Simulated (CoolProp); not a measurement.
CF3OCH3 (HFE-143m) along the isotherm 146.85 °C: Z from the reference equation and from simpler models built on Tc = 104.8 °C, pc = 3.645 MPa, ω = 0.289; each cubic takes its own stable root.

Model: reference Helmholtz-energy equation of state, Akasaka 2012, in CoolProp.

```json
[
 {"p (MPa)": "0.0173", "phase": "gas", "reference": "0.9988"},
 {"p (MPa)": "0.0393", "phase": "gas", "reference": "0.9973"},
 {"p (MPa)": "0.0896", "phase": "gas", "reference": "0.9938"},
 {"p (MPa)": "0.204", "phase": "gas", "reference": "0.9857"},
 {"p (MPa)": "0.464", "phase": "gas", "reference": "0.9673"},
 {"p (MPa)": "1.06", "phase": "gas", "reference": "0.9237"},
 {"p (MPa)": "2.4", "phase": "gas", "reference": "0.8179"},
 {"p (MPa)": "5.47", "phase": "supercritical", "reference": "0.5238"}
]
```

**Question.** How far does each simpler model (Redlich-Kwong, Peng-Robinson) lie from the reference over these 8 states: mean and median of the absolute difference, and the worst?

**Answer.** 
- Redlich-Kwong: mean 0.3 %, median 0.0 %, worst -1.9 % at 146.85 °C and 5.47 MPa
- Peng-Robinson: mean 0.7 %, median 0.1 %, worst +4.6 % at 146.85 °C and 5.47 MPa
